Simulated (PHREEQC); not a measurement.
PHREEQC input (ion-association model, wateq4f.dat):

```
SOLUTION 1
  temp 25
  units mmol/kgw
  pH 7 charge
  F 212.9
  K 1.2
  Si 35
  N(-3) 70
END
```

Output (species under 1e-12 mol/kgw left out):

```
Initial solution 1.

-----------------------------Solution composition------------------------------

	Elements           Molality       Moles

	F                 2.129e-01   2.129e-01
	K                 1.200e-03   1.200e-03
	N(-3)             7.000e-02   7.000e-02
	Si                3.500e-02   3.500e-02

----------------------------Description of solution----------------------------

                                       pH  =   3.142      Charge balance
                                       pe  =   4.000
                        Activity of water  =   0.998
                 Ionic strength (mol/kgw)  =   1.067e-01
                       Mass of water (kg)  =   1.000e+00
                 Total alkalinity (eq/kg)  =  -1.417e-01
                       Temperature (°C)  =  25.00
                  Electrical balance (eq)  =   3.429e-13
 Percent error, 100*(Cat-|An|)/(Cat+|An|)  =   0.00
                               Iterations  =  16
                                  Total H  = 1.112970e+02
                                  Total O  = 5.550765e+01

----------------------------Distribution of species----------------------------

                                               Log       Log       Log    mole V
   Species          Molality    Activity  Molality  Activity     Gamma  cm³/mol

   H+              8.757e-04   7.204e-04    -3.058    -3.142    -0.085      0.00
   OH-             1.833e-11   1.387e-11   -10.737   -10.858    -0.121     (0)
   H2O             5.551e+01   9.981e-01     1.744    -0.001     0.000     18.07
F             2.129e-01
   SiF6-2          3.464e-02   1.276e-02    -1.460    -1.894    -0.434     (0)
   F-              2.769e-03   2.095e-03    -2.558    -2.679    -0.121     (0)
   HF              2.208e-03   2.263e-03    -2.656    -2.645     0.011     (0)
   HF2-            2.405e-05   1.819e-05    -4.619    -4.740    -0.121     (0)
   H2F2            1.303e-05   1.335e-05    -4.885    -4.874     0.011     (0)
K             1.200e-03
   K+              1.200e-03   9.113e-04    -2.921    -3.040    -0.120     (0)
N(-3)         7.000e-02
   NH4+            7.000e-02   5.443e-02    -1.155    -1.264    -0.109     (0)
   NH3             4.306e-08   4.306e-08    -7.366    -7.366     0.000     (0)
Si            3.500e-02
   SiF6-2          3.464e-02   1.276e-02    -1.460    -1.894    -0.434     (0)
   H4SiO4          3.586e-04   3.675e-04    -3.445    -3.435     0.011     (0)
   H3SiO4-         9.837e-11   7.521e-11   -10.007   -10.124    -0.117     (0)

------------------------------Saturation indices-------------------------------

  Phase               SI** log IAP   log K(298 K,   1 atm)

  Chalcedony        0.12     -3.43   -3.55  SiO2
  Cristobalite      0.15     -3.43   -3.59  SiO2
  H2(g)           -14.28    -17.43   -3.15  H2
  H2O(g)           -1.51     -0.00    1.51  H2O
  NH3(g)           -9.14     -7.37    1.77  NH3
  O2(g)           -54.62    -57.51   -2.89  O2
  Quartz            0.55     -3.43   -3.98  SiO2
  Silicagel        -0.42     -3.43   -3.02  SiO2
  SiO2(a)          -0.72     -3.43   -2.71  SiO2

**For a gas, SI = log10(fugacity). Fugacity = pressure * phi / 1 atm.
  For ideal gases, phi = 1.
```

No solid was allowed to form. Examples of supersaturated solids here: Quartz (slow to form), Chalcedony (slow to form). Others may be too. Complexes and solids missing from the database can't appear. SiF6-2 is the database's only silicon fluoride. Rows of some solids may be left out of the saturation table. The pe isn't typed and stays at its default of 4, so the indices of metals, sulfur and redox gases mean little.
